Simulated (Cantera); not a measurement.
Cantera run, input and output.

```python
import numpy as np
import cantera as ct

gas = ct.Solution("gri30.yaml")
gas.TP = 300, 73000
flame = ct.CounterflowDiffusionFlame(gas, width=0.02)
flame.fuel_inlet.X, flame.fuel_inlet.T = {'C2H4': 1}, 600
flame.oxidizer_inlet.X, flame.oxidizer_inlet.T = {'O2': 0.18, 'N2': 0.82}, 750
flame.set_refine_criteria(ratio=3, slope=0.12, curve=0.24, prune=0.03)
show = ['OH', 'H', 'NO', 'CO', 'C2H2']

rows = []
print(f"{'mdot':>8s}{'a_max':>10s}{'a_mean':>10s}{'Tmax/K':>9s}" + "".join(f"{s:>11s}" for s in show) + "   (peak mole fractions)")
for i, mdot in enumerate([0.18, 0.27, 0.4, 0.6, 0.89, 1.3, 2, 2.9, 4.4]):  # kg/m2/s on the oxidiser side
    flame.oxidizer_inlet.mdot, flame.fuel_inlet.mdot = mdot, 1.3 * mdot
    flame.solve(loglevel=0, auto=(i == 0))
    if flame.T.max() < max(600, 750) + 100:
        print(f"{mdot:8.3g}  no burning solution found from the previous one")
        break
    dT = np.abs(np.gradient(flame.T, flame.grid))
    rows.append([flame.strain_rate("max"), flame.strain_rate("mean"), flame.T.max(),
                 *(flame.X[gas.species_index(s)].max() for s in show), max(dT[0], dT[-1]) / dT.max()])
    print(f"{mdot:8.3g}{rows[-1][0]:10.1f}{rows[-1][1]:10.1f}{rows[-1][2]:9.1f}" + "".join(f"{x:11.3e}" for x in rows[-1][3:-1]))
```

Output:

```
    mdot     a_max    a_mean   Tmax/K         OH          H         NO         CO       C2H2   (peak mole fractions)
    0.18     273.5      55.3   2173.3  8.413e-03  6.454e-03  3.983e-04  9.005e-02  9.042e-02
    0.27     401.3      82.9   2156.1  8.373e-03  6.909e-03  3.726e-04  8.853e-02  8.967e-02
     0.4     580.3     122.8   2135.5  8.224e-03  7.314e-03  3.408e-04  8.707e-02  8.858e-02
     0.6     847.2     184.2   2114.1  8.048e-03  7.735e-03  3.034e-04  8.613e-02  8.725e-02
    0.89    1220.5     273.2   2088.2  7.760e-03  8.062e-03  2.597e-04  8.559e-02  8.537e-02
     1.3    1731.0     399.1   2058.4  7.379e-03  8.266e-03  2.129e-04  8.565e-02  8.245e-02
       2    2561.8     614.0   2017.7  6.816e-03  8.329e-03  1.575e-04  8.704e-02  7.767e-02
     2.9    3577.3     890.3   1974.5  6.189e-03  8.162e-03  1.110e-04  8.984e-02  7.213e-02
     4.4    5170.6    1350.8   1912.3  5.272e-03  7.597e-03  6.298e-05  9.503e-02  6.345e-02
```

Model: GRI-Mech 3.0 (53 species, 325 reactions), integrated in Cantera. GRI-Mech 3.0 was tuned for natural gas; its chemistry of ethylene as a main component is partial and can be far from experiment. GRI-Mech 3.0 has no aromatics or soot, which form on the fuel side of real flames. The maximum strain rate includes the flame's own expansion and is several times the mean.
